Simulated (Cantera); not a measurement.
A Cantera script and its output.

```python
import numpy as np
import cantera as ct

gas = ct.Solution("gri30.yaml")
gas.TPX = 525, 1000000, {'C2H6': 1, 'O2': 3.18, 'N2': 15.9}
flame = ct.FreeFlame(gas, width=0.008)
flame.set_refine_criteria(ratio=3, slope=0.08, curve=0.16)
flame.transport_model = "mixture-averaged"
flame.solve(loglevel=0, auto=True)
z, T = flame.grid, flame.T
thick = (T[-1] - T[0]) / np.gradient(T, z).max()
show = ['C2H6', 'O2', 'CH3', 'HCN', 'CO2', 'H2']
print(f"laminar burning velocity  {flame.velocity[0] * 100:.3f} cm/s")
print(f"burnt temperature         {T[-1]:.1f} K")
print(f"thermal thickness         {thick * 1e3:.4f} mm")
print(f"grid points               {len(z)}")
z0 = z[flame.heat_release_rate.argmax()]
print(f"{'z/mm':>9s}{'T/K':>9s}{'u/(m/s)':>9s}" + "".join(f"{s:>11s}" for s in show))
rows = []
for k in (-3, -2, -1.5, -1, -0.5, -0.25, 0, 0.25, 0.5, 1, 2, 4, 8):
    zz = z0 + k * thick
    rows.append([k * thick, np.interp(zz, z, T), np.interp(zz, z, flame.velocity),
                 *(np.interp(zz, z, flame.X[gas.species_index(s)]) for s in show)])
    print(f"{rows[-1][0] * 1e3:9.3f}{rows[-1][1]:9.1f}{rows[-1][2]:9.3f}" + "".join(f"{x:11.3e}" for x in rows[-1][3:]))
```

Result:

```
laminar burning velocity  33.496 cm/s
burnt temperature         2139.0 K
thermal thickness         0.0748 mm
grid points               150
     z/mm      T/K  u/(m/s)       C2H6         O2        CH3        HCN        CO2         H2
   -0.224    526.1    0.336  4.973e-02  1.581e-01  2.280e-13  9.428e-10  4.097e-06  1.402e-03
   -0.150    533.1    0.341  4.956e-02  1.572e-01  2.818e-12  9.833e-09  4.418e-05  3.134e-03
   -0.112    554.8    0.356  4.913e-02  1.550e-01  2.921e-11  4.645e-08  2.144e-04  4.960e-03
   -0.075    659.0    0.427  4.655e-02  1.454e-01  2.979e-09  3.042e-07  1.479e-03  7.932e-03
   -0.037   1064.3    0.703  3.057e-02  1.061e-01  9.100e-06  1.828e-06  9.677e-03  1.195e-02
   -0.019   1435.4    0.962  1.140e-02  6.794e-02  4.002e-04  3.712e-06  2.049e-02  1.389e-02
    0.000   1791.5    1.211  4.199e-04  2.994e-02  6.437e-04  6.562e-06  3.662e-02  1.353e-02
    0.019   1955.5    1.317  4.970e-07  1.132e-02  8.519e-05  6.420e-06  5.212e-02  1.095e-02
    0.037   2017.3    1.352  7.232e-10  5.361e-03  5.835e-06  3.282e-06  6.135e-02  9.961e-03
    0.075   2072.1    1.384  4.376e-14  2.205e-03  4.358e-08  8.357e-07  6.790e-02  9.677e-03
    0.150   2109.6    1.406  1.572e-18  7.925e-04  4.879e-11  1.465e-07  7.044e-02  9.362e-03
    0.299   2128.6    1.417  1.914e-21  2.243e-04  1.354e-13  2.705e-08  7.128e-02  9.110e-03
    0.599   2136.2    1.422  1.232e-23  5.755e-05  5.669e-14  7.001e-09  7.155e-02  9.016e-03
```

Computed with Cantera and GRI-Mech 3.0 (53 species, 325 reactions). Burning velocities carry a grid error of a few per cent, more on coarse grids.
